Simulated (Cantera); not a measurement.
A perfectly stirred reactor is fed with C2H4 : O2 : N2 = 1 : 1.76 : 6.64 (molar parts), equivalence ratio 1.7, at 0.987 atm; it is adiabatic with a 573 K inlet, and is followed from long to short residence time, starting on the burning branch (τ in s: 0.12, 0.051, 0.021, 0.0086, 0.0035, 0.0014, 0.00059, 0.00024, 9.9e-05, 4.1e-05, 1.7e-05, 6.8e-06).

Detailed kinetics in Cantera: GRI-Mech 3.0 (53 species, 325 reactions). GRI-Mech 3.0 was tuned for natural gas; its chemistry of ethylene as a main component is partial and can be far from experiment.

### Question
Predict: blow-out, bracketed by the residence times tried; x(C2H4) at τ = 0.120 s; x(O2) at τ = 0.120 s; x(N2O) at τ = 0.120 s; x(O) at τ = 0.120 s; x(CH2CO) at τ = 0.120 s; x(C2H4) at τ = 0.590 ms; x(O2) at τ = 0.590 ms; x(N2O) at τ = 0.590 ms; x(O) at τ = 0.590 ms; x(CH2CO) at τ = 0.590 ms.

### Answer
| Property | Result |
|---|---|
| blow-out, bracketed by the residence times tried | burning at 41.0 µs, out at 17.0 µs |
| x(C2H4) at τ = 0.120 s | 1.75e-6 |
| x(O2) at τ = 0.120 s | 3.35e-5 |
| x(N2O) at τ = 0.120 s | 1.12e-8 |
| x(O) at τ = 0.120 s | 1.90e-5 |
| x(CH2CO) at τ = 0.120 s | 6.61e-7 |
| x(C2H4) at τ = 0.590 ms | 0.000152 |
| x(O2) at τ = 0.590 ms | 0.00176 |
| x(N2O) at τ = 0.590 ms | 1.46e-7 |
| x(O) at τ = 0.590 ms | 0.000176 |
| x(CH2CO) at τ = 0.590 ms | 2.72e-5 |
